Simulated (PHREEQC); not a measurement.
**Nickel, zinc or cadmium bath**

Consider water at 25 °C with 0.1 mol NiCl2 and 0.12 mol Na2SO4 per kg of water. Closed to the air; pH follows from the charge balance.

All values are PHREEQC results (ion-association model, wateq4f.dat), not measurements.

**Question.** Give the saturation index SI = log(IAP/K) of Ni4(OH)6SO4 (Ni4(OH)6SO4), Ni(OH)2 (Ni(OH)2), Morenosite (NiSO4:7H2O), Halite (NaCl), Mirabilite (Na2SO4:10H2O), before anything precipitates. Which could form?

**Answer.** Ni4(OH)6SO4 -4.95; Ni(OH)2 -0.56; Morenosite -1.34; Halite -3.29; Mirabilite -2.38. All of them are undersaturated. (pH 6.03.)

A positive SI says that a solid can form, not how fast.
